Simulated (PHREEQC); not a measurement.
PHREEQC input (Pitzer model, pitzer.dat):

```
SOLUTION 1
  temp 25
  units mol/kgw
  pH 7 charge
  Br 2.1
  Na 0.9
  Cl 0.85
  K 2.05
END
```

Output (species under 1e-08 mol/kgw left out):

```
Initial solution 1.

-----------------------------Solution composition------------------------------

	Elements           Molality       Moles

	Br                2.100e+00   2.100e+00
	Cl                8.500e-01   8.500e-01
	K                 2.050e+00   2.050e+00
	Na                9.000e-01   9.000e-01

----------------------------Description of solution----------------------------

                                       pH  =   6.797      Charge balance
                                       pe  =   4.000
    Specific Conductance (µS/cm,  25°C)  = 194154
                        Density (g/cm³)  =   1.18457
                               Volume (L)  =   1.09641
                        Activity of water  =   0.901
                 Ionic strength (mol/kgw)  =   2.950e+00
                       Mass of water (kg)  =   1.000e+00
                 Total alkalinity (eq/kg)  =   1.248e-16
                       Temperature (°C)  =  25.00
                  Electrical balance (eq)  =   3.272e-14
 Percent error, 100*(Cat-|An|)/(Cat+|An|)  =   0.00
                               Iterations  =   6
                         Gamma iterations  =   4
                      Osmotic coefficient  =   0.97928
                         Density of water  =   0.99704
                                  Total H  = 1.110124e+02
                                  Total O  = 5.550622e+01

----------------------------Distribution of species----------------------------

                                                    MacInnes  MacInnes
                                MacInnes       Log       Log       Log    mole V
   Species          Molality    Activity  Molality  Activity     Gamma  cm³/mol

   OH-             1.020e-07   5.712e-08    -6.991    -7.243    -0.252      0.70
   H+              1.020e-07   1.597e-07    -6.991    -6.797     0.195      0.00
   H2O             5.551e+01   9.011e-01     1.744    -0.045     0.000     18.07
Br            2.100e+00
   Br-             2.100e+00   1.284e+00     0.322     0.109    -0.214     25.88
Cl            8.500e-01
   Cl-             8.500e-01   4.842e-01    -0.071    -0.315    -0.244     19.54
K             2.050e+00
   K+              2.050e+00   1.242e+00     0.312     0.094    -0.218     10.77
Na            9.000e-01
   Na+             9.000e-01   7.043e-01    -0.046    -0.152    -0.106      0.47

------------------------------Saturation indices-------------------------------

  Phase               SI** log IAP   log K(298 K,   1 atm)

  H2O(g)           -1.55     -0.05    1.50  H2O
  Halite           -2.05     -0.47    1.58  NaCl
  Sylvite          -1.12     -0.22    0.90  KCl

**For a gas, SI = log10(fugacity). Fugacity = pressure * phi / 1 atm.
  For ideal gases, phi = 1.
```

No solid was allowed to form. Rows of some solids may be left out of the saturation table. The pe isn't typed and stays at its default of 4, so the indices of metals, sulfur and redox gases mean little.
